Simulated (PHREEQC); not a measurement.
Part of a PHREEQC output (ion-association model, wateq4f.dat) (species under 1e-09 mol/kgw left out):

```
Initial solution 1.

-----------------------------Solution composition------------------------------

	Elements           Molality       Moles

	Al                6.600e-02   6.600e-02
	C(4)              6.000e-03   6.000e-03
	Na                6.000e-03   6.000e-03
	S(6)              9.900e-02   9.900e-02

----------------------------Description of solution----------------------------

                                       pH  =   5.053      Charge balance
                                       pe  =   4.000
                        Activity of water  =   0.998
                 Ionic strength (mol/kgw)  =   1.244e-01
                       Mass of water (kg)  =   1.000e+00
                 Total alkalinity (eq/kg)  =   6.000e-03
                       Total CO2 (mol/kg)  =   6.000e-03
                       Temperature (°C)  =  25.00
                  Electrical balance (eq)  =   1.034e-11
 Percent error, 100*(Cat-|An|)/(Cat+|An|)  =   0.00
                               Iterations  =  12
                                  Total H  = 1.110185e+02
                                  Total O  = 5.592024e+01

----------------------------Distribution of species----------------------------

                                               Log       Log       Log    mole V
   Species          Molality    Activity  Molality  Activity     Gamma  cm³/mol

   H+              1.084e-05   8.853e-06    -4.965    -5.053    -0.088      0.00
   OH-             1.516e-09   1.129e-09    -8.819    -8.947    -0.128     (0)
   H2O             5.551e+01   9.982e-01     1.744    -0.001     0.000     18.07
Al            6.600e-02
   AlSO4+          4.195e-02   3.195e-02    -1.377    -1.495    -0.118     (0)
   Al(SO4)2-       1.359e-02   1.035e-02    -1.867    -1.985    -0.118     (0)
   Al+3            6.120e-03   9.867e-04    -2.213    -3.006    -0.793     (0)
   AlOH+2          3.062e-03   1.105e-03    -2.514    -2.957    -0.443     (0)
   Al(OH)2+        1.260e-03   9.765e-04    -2.900    -3.010    -0.111     (0)
   Al(OH)3         1.576e-05   1.622e-05    -4.802    -4.790     0.012     (0)
   Al(OH)4-        4.526e-06   3.447e-06    -5.344    -5.463    -0.118     (0)
   AlHSO4+2        7.165e-08   2.508e-08    -7.145    -7.601    -0.456     (0)
C(4)          6.000e-03
   CO2             5.625e-03   5.788e-03    -2.250    -2.237     0.012     (0)
   HCO3-           3.745e-04   2.903e-04    -3.427    -3.537    -0.111     (0)
   NaHCO3          6.970e-07   7.173e-07    -6.157    -6.144     0.012     (0)
   CO3-2           4.261e-09   1.538e-09    -8.371    -8.813    -0.443     (0)
Na            6.000e-03
   Na+             5.708e-03   4.395e-03    -2.243    -2.357    -0.114     (0)
   NaSO4-          2.910e-04   2.255e-04    -3.536    -3.647    -0.111     (0)
   NaHCO3          6.970e-07   7.173e-07    -6.157    -6.144     0.012     (0)
S(6)          9.900e-02
   AlSO4+          4.195e-02   3.195e-02    -1.377    -1.495    -0.118     (0)
   SO4-2           2.957e-02   1.024e-02    -1.529    -1.990    -0.461     (0)
   Al(SO4)2-       1.359e-02   1.035e-02    -1.867    -1.985    -0.118     (0)
   NaSO4-          2.910e-04   2.255e-04    -3.536    -3.647    -0.111     (0)
   HSO4-           1.157e-05   8.814e-06    -4.937    -5.055    -0.118     (0)
   AlHSO4+2        7.165e-08   2.508e-08    -7.145    -7.601    -0.456     (0)

------------------------------Saturation indices-------------------------------

  Phase               SI** log IAP   log K(298 K,   1 atm)

  Al(OH)3(a)        1.35     12.15   10.80  Al(OH)3
  Basaluminite     13.81     36.51   22.70  Al4(OH)10SO4
  Boehmite          3.57     12.15    8.58  AlOOH
  CO2(g)           -0.77     -2.24   -1.47  CO2
  Diaspore          5.27     12.15    6.88  AlOOH
  Gibbsite          4.04     12.15    8.11  Al(OH)3
  H2(g)           -18.11    -21.26   -3.15  H2
  H2O(g)           -1.51     -0.00    1.51  H2O
  Jurbanite         3.29      0.06   -3.23  AlOHSO4
  Mirabilite       -5.60     -6.71   -1.11  Na2SO4:10H2O
  Nahcolite        -5.35     -5.89   -0.55  NaHCO3
  Natron          -12.22    -13.54   -1.31  Na2CO3:10H2O
  O2(g)           -46.98    -49.87   -2.89  O2
  Thenardite       -6.52     -6.70   -0.18  Na2SO4
  Thermonatrite   -13.65    -13.53    0.12  Na2CO3:H2O
  Trona           -18.63    -19.42   -0.80  NaHCO3:Na2CO3:2H2O

**For a gas, SI = log10(fugacity). Fugacity = pressure * phi / 1 atm.
  For ideal gases, phi = 1.
```

Q: What share of the C does its main species hold, and what mean charge does dissolved C carry?

A: CO2 holds 94 % of the C; over all its species the charge per C is -0.06.

This is a speciation only: nothing precipitates in the calculation. Saturation is exceeded, for instance for Basaluminite, Al(OH)3(a); the values hold only as long as no solid forms. Rows of some solids may be left out of the saturation table. The pe isn't typed and stays at its default of 4, so the indices of metals, sulfur and redox gases mean little.
